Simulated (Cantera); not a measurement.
Charge: 1 mol SiC, 0.34 mol CO2, 3.5 mol N2, at 0.0218 Torr.

Equilibrium computed with Cantera from the NASA thermochemical tables; the gas is ideal and each condensed phase is pure. Candidate condensed phases: C, Si, SiC, SiO2, Si2N2O, Si3N4; 34 gas species. Equilibrium is a limit: real reactors are often held back by kinetics, nucleation or transport.

At 1500 K, list the 4 most abundant gas species with their mole fractions, and the condensed phases.

N2 0.837, CO 0.122, SiO 0.0407, Si 3.45e-5. Condensed: SiC(s).
